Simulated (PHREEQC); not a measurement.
A solution holds 1.2 mol/kgw H2SO4, 0.11 mol/kgw KCl and 0.42 mol/kgw KBr, at 20 °C. Closed to the air; pH follows from the charge balance.

Equilibrium calculation in PHREEQC: Pitzer model, pitzer.dat.

Task: Give the saturation index SI = log(IAP/K) of Sylvite (KCl), Arcanite (K2SO4), before anything precipitates. Which could form?

Result: Sylvite -2.46; Arcanite -1.32. All of them are undersaturated. (pH -0.31.)

In brines, pH and single-ion activities rest on the MacInnes convention.
